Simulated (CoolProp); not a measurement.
The fluid at 356.76 K and 0.197 MPa expands adiabatically to 0.0352 MPa with isentropic efficiency 0.7. The same conditions are run with several fluids, on thermodynamics alone (safety and materials aside).

Computed with CoolProp (reference Helmholtz-energy equation of state of each fluid (n-pentane: Thol 2019; R152A: Outcalt 1996; isopentane: Lemmon 2006; diethyl ether: Thol 2014; CH3F (R41): Lemmon 2006)).

```csv
fluid,work (kJ/kg),final temperature (K),final density (kg/m³)
n-pentane,45.5,329.2,0.939
R152A,?,310.6,0.906
isopentane,45.6,329.4,0.937
diethyl ether,?,?,0.966
CH3F (R41),87.1,?,0.519
```

Some entries are withheld; supply them.


- R152A, work (kJ/kg): 48.4
- diethyl ether, work (kJ/kg): 44.3
- diethyl ether, final temperature (K): 328.5
- CH3F (R41), final temperature (K): 278.5
